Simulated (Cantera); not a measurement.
Input (Python, Cantera) and output of one run.

```python
import numpy as np
import cantera as ct

gas_names = [...]  # 139 gases of nasa_gas.yaml made of C, Cu, H, N, O
cond_names = """
    C(gr) C6H6(L) C7H8(L) C8H18(L),n-octa Cu(cr) Cu(L) CuO(s) CuO2H2(s) Cu2O(s) Cu2O(L) H2O(s) H2O(L)
""".split()


# ... load() reads the species with a 1 bar reference pressure and builds the phases ...
atoms = {
    'CuO': {'Cu': 1, 'O': 1},
    'CO': {'C': 1, 'O': 1},
    'N2': {'N': 2},
    'CH4': {'C': 1, 'H': 4},
}
top_T = {'C(gr)': 4500, 'CuO(s)': 1390}  # K; cautious upper limits of use, not melting points


# ... equilibrate(T, P, feed) seeds the gas with the atoms and calls Mixture.equilibrate('TP', solver="vcs", rtol=1e-11, max_steps=5000) ...
results = []
P = 133.322  # Pa
for T in [1075, 1125, 1175, 1225, 1275, 1325, 1375, 1425, 1475, 1525, 1575, 1625, 1675, 1725]:
    for m in [1.7, 3.3, 5, 6.7, 8.3, 10, 12, 13, 15, 17, 18]:
        feed = {'CuO': 1, 'CO': m, 'N2': 0.65, 'CH4': 0.47}  # mol
        mix = equilibrate(T, P, feed)
        results.append((T, P, feed, dict(zip(mix.species_names, mix.species_moles))))

for T, P, feed, n in results:
    print(f"{T:7g} {feed['CO']:10.4g}  " + (" + ".join(c for c in cond_names if n.get(c, 0) > 1e-12) or "gas only"))
```

Output:

```
   1075        1.7  Cu(cr)
   1075        3.3  Cu(cr)
   1075          5  Cu(cr)
   1075        6.7  Cu(cr)
   1075        8.3  Cu(cr)
   1075         10  Cu(cr)
   1075         12  Cu(cr)
   1075         13  Cu(cr)
   1075         15  Cu(cr)
   1075         17  Cu(cr)
   1075         18  Cu(cr)
   1125        1.7  Cu(cr)
   1125        3.3  Cu(cr)
   1125          5  Cu(cr)
   1125        6.7  Cu(cr)
   1125        8.3  Cu(cr)
   1125         10  Cu(cr)
   1125         12  Cu(cr)
   1125         13  Cu(cr)
   1125         15  Cu(cr)
   1125         17  Cu(cr)
   1125         18  Cu(cr)
   1175        1.7  Cu(cr)
   1175        3.3  Cu(cr)
   1175          5  Cu(cr)
   1175        6.7  Cu(cr)
   1175        8.3  Cu(cr)
   1175         10  Cu(cr)
   1175         12  Cu(cr)
   1175         13  Cu(cr)
   1175         15  Cu(cr)
   1175         17  Cu(cr)
   1175         18  Cu(cr)
   1225        1.7  Cu(cr)
   1225        3.3  Cu(cr)
   1225          5  Cu(cr)
   1225        6.7  Cu(cr)
   1225        8.3  Cu(cr)
   1225         10  Cu(cr)
   1225         12  Cu(cr)
   1225         13  Cu(cr)
   1225         15  Cu(cr)
   1225         17  Cu(cr)
   1225         18  Cu(cr)
   1275        1.7  Cu(cr)
   1275        3.3  Cu(cr)
   1275          5  Cu(cr)
   1275        6.7  Cu(cr)
   1275        8.3  Cu(cr)
   1275         10  Cu(cr)
   1275         12  Cu(cr)
   1275         13  Cu(cr)
   1275         15  Cu(cr)
   1275         17  Cu(cr)
   1275         18  Cu(cr)
   1325        1.7  Cu(cr)
   1325        3.3  Cu(cr)
   1325          5  Cu(cr)
   1325        6.7  Cu(cr)
   1325        8.3  Cu(cr)
   1325         10  Cu(cr)
   1325         12  Cu(cr)
   1325         13  Cu(cr)
   1325         15  Cu(cr)
   1325         17  Cu(cr)
   1325         18  Cu(cr)
   1375        1.7  Cu(L)
   1375        3.3  Cu(L)
   1375          5  Cu(L)
   1375        6.7  Cu(L)
   1375        8.3  Cu(L)
   1375         10  Cu(L)
   1375         12  Cu(L)
   1375         13  Cu(L)
   1375         15  Cu(L)
   1375         17  Cu(L)
   1375         18  Cu(L)
   1425        1.7  Cu(L)
   1425        3.3  Cu(L)
   1425          5  Cu(L)
   1425        6.7  Cu(L)
   1425        8.3  Cu(L)
   1425         10  Cu(L)
   1425         12  Cu(L)
   1425         13  Cu(L)
   1425         15  Cu(L)
   1425         17  Cu(L)
   1425         18  Cu(L)
   1475        1.7  Cu(L)
   1475        3.3  Cu(L)
   1475          5  Cu(L)
   1475        6.7  Cu(L)
   1475        8.3  Cu(L)
   1475         10  Cu(L)
   1475         12  Cu(L)
   1475         13  Cu(L)
   1475         15  Cu(L)
   1475         17  Cu(L)
   1475         18  Cu(L)
   1525        1.7  Cu(L)
   1525        3.3  Cu(L)
   1525          5  Cu(L)
   1525        6.7  Cu(L)
   1525        8.3  Cu(L)
   1525         10  Cu(L)
   1525         12  Cu(L)
   1525         13  Cu(L)
   1525         15  Cu(L)
   1525         17  Cu(L)
   1525         18  Cu(L)
   1575        1.7  Cu(L)
   1575        3.3  Cu(L)
   1575          5  Cu(L)
   1575        6.7  Cu(L)
   1575        8.3  Cu(L)
   1575         10  Cu(L)
   1575         12  Cu(L)
   1575         13  Cu(L)
   1575         15  Cu(L)
   1575         17  Cu(L)
   1575         18  Cu(L)
   1625        1.7  Cu(L)
   1625        3.3  Cu(L)
   1625          5  Cu(L)
   1625        6.7  Cu(L)
   1625        8.3  Cu(L)
   1625         10  Cu(L)
   1625         12  Cu(L)
   1625         13  Cu(L)
   1625         15  Cu(L)
   1625         17  Cu(L)
   1625         18  Cu(L)
   1675        1.7  Cu(L)
   1675        3.3  Cu(L)
   1675          5  Cu(L)
   1675        6.7  Cu(L)
   1675        8.3  Cu(L)
   1675         10  gas only
   1675         12  gas only
   1675         13  gas only
   1675         15  gas only
   1675         17  gas only
   1675         18  gas only
   1725        1.7  Cu(L)
   1725        3.3  gas only
   1725          5  gas only
   1725        6.7  gas only
   1725        8.3  gas only
   1725         10  gas only
   1725         12  gas only
   1725         13  gas only
   1725         15  gas only
   1725         17  gas only
   1725         18  gas only
```

Method: chemical equilibrium by Gibbs-energy minimisation in Cantera with the NASA 1993 tables (ideal gas, pure condensed phases).
